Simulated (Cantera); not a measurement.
Ignition delay

Mixture: C2H4 : O2 : N2 = 1 : 4.76 : 17.9 (molar parts), at 1580 Torr, adiabatic and at constant volume. Ignition delay is the time to a rise of 400 K.

Detailed kinetics in Cantera: GRI-Mech 3.0 (53 species, 325 reactions). GRI-Mech 3.0 was tuned for natural gas; its chemistry of ethylene as a main component is partial and can be far from experiment. Where the delays flatten at high temperature, the 400 K rule measures the pace of heat release, not the induction time.

| T0 (K) | delay (ms) |
|---|---|
| 1223 | 0.250 |
| 1273 | 0.101 |
| 1323 | 0.0569 |
| 1373 | 0.0379 |
| 1423 | 0.0275 |
| 1473 | 0.0210 |
| 1523 | 0.0167 |
| 1573 | 0.0136 |

- apparent activation energy between 1473 and 1573 K = 84 kJ/mol
